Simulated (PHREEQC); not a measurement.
Predominance of Cd at 25 °C: total Cd 1e-05 mol/kgw, S(6) 0.015, F 0.093, in an inert sodium salt; pH is set by adding NaOH or an inert acid, and the ionic strength runs from 0.33 to 0.49 mol/kgw over the map. No CO2 enters from the air. The second axis is pe, inside the stability field of water, with full redox equilibrium. Solids allowed: Cd(OH)2, Greenockite, CdF2, CdMetal. Others were left out.  Each point names the form that holds most of the Cd.

The numbers come from PHREEQC with the ion-association model, wateq4f.dat.

Question: At pe = 6, how does the predominant form change with pH (grid from 1 to 13, step 1)?

Answer: Cd+2 at pH 1 to 9; Cd(OH)2 (solid) at pH 10 to 13.

Question: At pe = -5, how does the predominant form change with pH (grid from 6 to 13, step 1)?

Answer: Greenockite (solid) at pH 6 to 10; Cd(OH)2 (solid) at pH 11 to 13.

Phases and species missing from the database can't appear, and slow reactions may keep a real system off this map.
